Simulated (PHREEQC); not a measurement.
A made-up water analysis in mmol/kgw, 65 °C, pH 5.99, pe -1.5:

| constituent | mmol/kgw |
|---|---|
| Na | 382 |
| K | 35.9 |
| Ca | 1.34 |
| Mg | 48.2 |
| Cl | 516 |
| S(6) | 12.8 |
| Alkalinity (meq/kgw) | 0.000289 |
| Sr | 0.927 |

Valence states are taken as typed.

Model: ion-association model, wateq4f.dat, run in PHREEQC.

Precipitation was switched off in this run.

Predict the activity of water, charge-balance error.

activity of water 0.983; charge-balance error -2.2 %.

In which forms is K present?

K+ 99 %, KSO4- 1.0 % of the K.

Examples of supersaturated solids here: Celestite. Others may be too. Away from 25 °C the constants follow the database's enthalpies or fits; those with neither stay at their 25 °C values.
